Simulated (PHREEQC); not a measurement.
Make-up at 25 °C: 0.011 mol/kgw HCl, 0.00052 mol/kgw FeSO4 and 0.068 mol/kgw Na2SO4. It is in equilibrium with CO2 at log p = -3.5 (atm). Otherwise closed; pH follows from the charge balance.

The numbers come from PHREEQC with the ion-association model, wateq4f.dat.

Q: Give the saturation index SI = log(IAP/K) of Halite (NaCl), Melanterite (FeSO4:7H2O), Mirabilite (Na2SO4:10H2O), before anything precipitates. Which could form?

A: Halite -4.71; Melanterite -3.65; Mirabilite -2.76. All of them are undersaturated. (pH 2.48.)
